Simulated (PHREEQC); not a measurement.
Predominance of Ag at 25 °C: total Ag 0.0001 mol/kgw, in an inert sodium salt; pH is set by adding NaOH or an inert acid, and the ionic strength runs from 0.10 to 0.24 mol/kgw over the map. No CO2 enters from the air. The second axis is pe, inside the stability field of water, with full redox equilibrium. Only these solids could form: Ag2O, AgMetal.  Each point names the form that holds most of the Ag.

All values are PHREEQC results (ion-association model, wateq4f.dat), not measurements.

Task: Which form predominates at each of these points? (1) pH 12, pe 3 (Eh 0.18 V); (2) pH 2, pe 17 (Eh 1.01 V); (3) pH 4, pe 2 (Eh 0.12 V); (4) pH 3, pe 12 (Eh 0.71 V).

Result: (1) AgMetal (solid); (2) Ag+; (3) AgMetal (solid); (4) Ag+.

Phases and species missing from the database can't appear, and slow reactions may keep a real system off this map.
